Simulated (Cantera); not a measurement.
## Dilute partial oxidation

A perfectly stirred reactor is fed with 2.69 % CH3OH, 0.510 % O2, 96.2 % N2, 0.644 % CH4, equivalence ratio 10, at 420000 Pa; it is held at 1523 K, and followed from long to short residence time.

Detailed kinetics in Cantera: GRI-Mech 3.0 (53 species, 325 reactions). GRI-Mech 3.0 was tuned for natural gas; its chemistry of methanol as a main component is partial and can be far from experiment.

```
τ (s)     x CH3OH      x O2    x H2O2      x NO  x CH2CO    x CH4   x C2H4
-------  --------  --------  --------  --------  -------  -------  -------
9.6       1.44e-6   6.79e-6  1.74e-11  5.10e-11  2.23e-7  0.00259  7.15e-5
1.5       8.20e-6   3.81e-5  1.15e-10  1.85e-10  6.85e-7  0.00400  5.66e-5
0.23      3.64e-5  0.000154  8.63e-10  7.81e-10  2.01e-6  0.00476  5.00e-5
0.036    0.000125  0.000420   7.07e-9   2.37e-9  4.65e-6  0.00480  6.53e-5
0.0056   0.000446  0.000891   6.36e-8   3.94e-9  6.49e-6  0.00493  8.64e-5
0.00086   0.00193   0.00144   7.23e-7   3.34e-9  4.22e-6  0.00525  6.54e-5
0.00013   0.00739   0.00210   8.23e-6   3.03e-9  3.02e-6  0.00561  1.92e-5
```
x: mole fraction; the columns are a selection and need not sum to one.
